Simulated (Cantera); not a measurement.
Source: NASA polynomial tables (part measured, part estimated), evaluated in Cantera. Values are per mole of reaction as written; species without (g) are pure solids or liquids, kept so even where they would boil at 1 bar. FeS: taken at fixed stoichiometry.

Fe + FeS₂ ⇌ 2 FeS, with ΔH° = -32.1 kJ and ΔS° = 39.6 J/K at 300 K.

Q: How far is the shortcut ΔG° ≈ ΔH°(300 K) − T·ΔS°(300 K) from the full temperature-dependent value at 573, 623, 673, 723, 773, 823 K?

A: 
| T (K) | shortcut (kJ) | full (kJ) | difference (kJ) | difference in log10 K |
|---|---|---|---|---|
| 573 | -54.8 | -60.1 | 5.3 | -0.49 |
| 623 | -56.7 | -64.0 | 7.3 | -0.61 |
| 673 | -58.7 | -68.0 | 9.3 | -0.72 |
| 723 | -60.7 | -72.0 | 11.3 | -0.82 |
| 773 | -62.7 | -76.1 | 13.4 | -0.91 |
| 823 | -64.7 | -80.2 | 15.5 | -0.98 |
The shortcut ignores the heat-capacity change of the reaction.
